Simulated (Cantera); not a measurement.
A closed system holds: 1 mol Si2H6, 0.41 mol O3.

Method: chemical equilibrium by Gibbs-energy minimisation in Cantera with the NASA 1993 tables (ideal gas, pure condensed phases). Candidate condensed phases: H2O, Si, SiO2; 18 gas species. The feed counts by its element totals alone. Each liquid is taken as pure. Mutual solubility and eutectic melting of coexisting phases are not modelled. The tables hold silica as quartz up to 1696 K and as liquid above; real silica turns to tridymite and cristobalite and melts near 1996 K. Rates play no part.

Stable condensed phases, one row left out:

```
T in K \ P in Pa
              5     15     45    140    410   1200   3700  11000  33000 100000
   1875       A      B      B      B      B      B      B      B      C      C
   1775       B      B      B      B      B      B      B      C      C      C
   1725       B      B      B      B      B      B      B      C      C      C
   1675       B      B      B      B      B      B      C      C      C      C
   1625       B      B      B      B      B      B      C      C      C      C
   1575       B      B      B      B      B      C      C      C      C      C
   1525       B      B      B      B      C      C      C      C      C      C
   1475       B      B      B      C      C      C      C      C      C      C
   1425       B      B      C      C      C      C      C      C      C      C
```

A: gas only; B: Si; C: Si + SiO2.

Give the row for 1825 K.

5: Si; 15: Si; 45: Si; 140: Si; 410: Si; 1200: Si; 3700: Si; 11000: Si; 33000: Si + SiO2; 100000: Si + SiO2.
